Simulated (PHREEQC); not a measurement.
Part of a PHREEQC output (ion-association model with the Davies equation for every ion, phreeqc.dat) (species under 1e-09 mol/kgw left out):

```
Initial solution 1.

-----------------------------Solution composition------------------------------

	Elements           Molality       Moles

	C(4)              1.300e-02   1.300e-02
	Cl                2.400e-03   2.400e-03
	Mn(2)             2.900e-03   2.900e-03
	Na                1.540e-02   1.540e-02
	S(6)              2.900e-03   2.900e-03

----------------------------Description of solution----------------------------

                                       pH  =   7.452      Charge balance
                                       pe  =   4.000
    Specific Conductance (µS/cm,  25°C)  = 1741
                        Density (g/cm³)  =   0.99836
                               Volume (L)  =   1.00330
                        Activity of water  =   0.999
                 Ionic strength (mol/kgw)  =   2.244e-02
                       Mass of water (kg)  =   1.000e+00
                 Total alkalinity (eq/kg)  =   1.300e-02
                       Total CO2 (mol/kg)  =   1.300e-02
                       Temperature (°C)  =  25.00
                  Electrical balance (eq)  =  -9.533e-14
 Percent error, 100*(Cat-|An|)/(Cat+|An|)  =  -0.00
                               Iterations  =   8
                                  Total H  = 1.110240e+02
                                  Total O  = 5.555608e+01

----------------------------Distribution of species----------------------------

                                               Log       Log       Log    mole V
   Species          Molality    Activity  Molality  Activity     Gamma  cm³/mol

   OH-             3.310e-07   2.863e-07    -6.480    -6.543    -0.063     -3.97
   H+              4.085e-08   3.533e-08    -7.389    -7.452    -0.063      0.00
   H2O             5.551e+01   9.994e-01     1.744    -0.000     0.000     18.07
C(4)          1.300e-02
   HCO3-           1.076e-02   9.309e-03    -1.968    -2.031    -0.063     24.84
   CO2             7.361e-04   7.399e-04    -3.133    -3.131     0.002     34.43
   MnCO3           7.096e-04   7.133e-04    -3.149    -3.147     0.002     (0)
   MnHCO3+         6.971e-04   6.029e-04    -3.157    -3.220    -0.063     (0)
   NaHCO3          6.855e-05   6.890e-05    -4.164    -4.162     0.002      1.80
   CO3-2           2.208e-05   1.236e-05    -4.656    -4.908    -0.252     -4.82
   NaCO3-          3.502e-06   3.029e-06    -5.456    -5.519    -0.063     -0.82
   (CO2)2          9.997e-09   1.005e-08    -8.000    -7.998     0.002     68.87
Cl            2.400e-03
   Cl-             2.393e-03   2.070e-03    -2.621    -2.684    -0.063     18.19
   MnCl+           7.084e-06   6.127e-06    -5.150    -5.213    -0.063     -3.01
   MnCl2           5.507e-09   5.536e-09    -8.259    -8.257     0.002     85.89
Mn(2)         2.900e-03
   Mn+2            1.298e-03   7.267e-04    -2.887    -3.139    -0.252    -19.32
   MnCO3           7.096e-04   7.133e-04    -3.149    -3.147     0.002     (0)
   MnHCO3+         6.971e-04   6.029e-04    -3.157    -3.220    -0.063     (0)
   MnSO4           1.872e-04   1.882e-04    -3.728    -3.725     0.002     22.54
   MnCl+           7.084e-06   6.127e-06    -5.150    -5.213    -0.063     -3.01
   MnOH+           6.109e-07   5.284e-07    -6.214    -6.277    -0.063     (0)
   MnCl2           5.507e-09   5.536e-09    -8.259    -8.257     0.002     85.89
Na            1.540e-02
   Na+             1.522e-02   1.316e-02    -1.818    -1.881    -0.063     -1.31
   NaSO4-          1.111e-04   9.605e-05    -3.954    -4.017    -0.063     14.77
   NaHCO3          6.855e-05   6.890e-05    -4.164    -4.162     0.002      1.80
   NaCO3-          3.502e-06   3.029e-06    -5.456    -5.519    -0.063     -0.82
S(6)          2.900e-03
   SO4-2           2.602e-03   1.456e-03    -2.585    -2.837    -0.252     14.96
   MnSO4           1.872e-04   1.882e-04    -3.728    -3.725     0.002     22.54
   NaSO4-          1.111e-04   9.605e-05    -3.954    -4.017    -0.063     14.77
   HSO4-           5.783e-09   5.002e-09    -8.238    -8.301    -0.063     40.39

------------------------------Saturation indices-------------------------------

  Phase               SI** log IAP   log K(298 K,   1 atm)

  CO2(g)           -1.66     -3.13   -1.47  CO2
  H2(g)           -22.95    -26.05   -3.10  H2
  H2O(g)           -1.50     -0.00    1.50  H2O
  Halite           -6.13     -4.56    1.57  NaCl
  Hausmannite      -2.83     58.20   61.03  Mn3O4
  Manganite        -2.12     23.22   25.34  MnOOH
  O2(g)           -37.38    -40.27   -2.89  O2
  Pyrochroite      -3.44     11.76   15.20  Mn(OH)2
  Pyrolusite       -6.71     34.67   41.38  MnO2:H2O
  Rhodochrosite     3.08     -8.05  -11.13  MnCO3

**For a gas, SI = log10(fugacity). Fugacity = pressure * phi / 1 atm.
  For ideal gases, phi = 1.
```

**Question.** What share of the S does its main species hold, and what mean charge does dissolved S carry?

**Answer.** SO4-2 holds 90 % of the S; over all its species the charge per S is -1.83.

Precipitation was switched off in this run. The solution is supersaturated, for example in Rhodochrosite, so a real one may precipitate; this is no full list. Rows of some solids may be left out of the saturation table. The pe isn't typed and stays at its default of 4, so the indices of metals, sulfur and redox gases mean little.
